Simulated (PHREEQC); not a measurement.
PHREEQC input (ion-association model, wateq4f.dat):

```
SOLUTION 1
  temp 25
  units mol/kgw
  pH 7 charge
  F 0.0871
  K 0.083
END
```

Output:

```
Initial solution 1.

-----------------------------Solution composition------------------------------

	Elements           Molality       Moles

	F                 8.710e-02   8.710e-02
	K                 8.300e-02   8.300e-02

----------------------------Description of solution----------------------------

                                       pH  =   4.489      Charge balance
                                       pe  =   4.000
                        Activity of water  =   0.997
                 Ionic strength (mol/kgw)  =   8.304e-02
                       Mass of water (kg)  =   1.000e+00
                 Total alkalinity (eq/kg)  =  -4.100e-03
                       Temperature (°C)  =  25.00
                  Electrical balance (eq)  =  -1.155e-14
 Percent error, 100*(Cat-|An|)/(Cat+|An|)  =  -0.00
                               Iterations  =   6
                                  Total H  = 1.110165e+02
                                  Total O  = 5.550622e+01

----------------------------Distribution of species----------------------------

                                               Log       Log       Log    mole V
   Species          Molality    Activity  Molality  Activity     Gamma  cm³/mol

   H+              3.894e-05   3.243e-05    -4.410    -4.489    -0.079      0.00
   OH-             3.968e-10   3.078e-10    -9.401    -9.512    -0.110     (0)
   H2O             5.551e+01   9.971e-01     1.744    -0.001     0.000     18.07
F             8.710e-02
   F-              8.206e-02   6.364e-02    -1.086    -1.196    -0.110     (0)
   HF              3.037e-03   3.096e-03    -2.518    -2.509     0.008     (0)
   HF2-            9.748e-04   7.560e-04    -3.011    -3.121    -0.110     (0)
   H2F2            2.450e-05   2.498e-05    -4.611    -4.602     0.008     (0)
H(0)          1.461e-20
   H2              7.307e-21   7.448e-21   -20.136   -20.128     0.008     (0)
K             8.300e-02
   K+              8.300e-02   6.455e-02    -1.081    -1.190    -0.109     (0)
O(0)          0.000e+00
   O2              0.000e+00   0.000e+00   -52.135   -52.127     0.008     (0)

------------------------------Saturation indices-------------------------------

  Phase               SI** log IAP   log K(298 K,   1 atm)

  H2(g)           -16.98    -20.13   -3.15  H2
  H2O(g)           -1.51     -0.00    1.51  H2O
  O2(g)           -49.23    -52.13   -2.89  O2

**For a gas, SI = log10(fugacity). Fugacity = pressure * phi / 1 atm.
  For ideal gases, phi = 1.
```

This is a speciation only: nothing precipitates in the calculation. Complexes and solids missing from the database can't appear. Rows of some solids may be left out of the saturation table. The pe isn't typed and stays at its default of 4, so the indices of metals, sulfur and redox gases mean little.
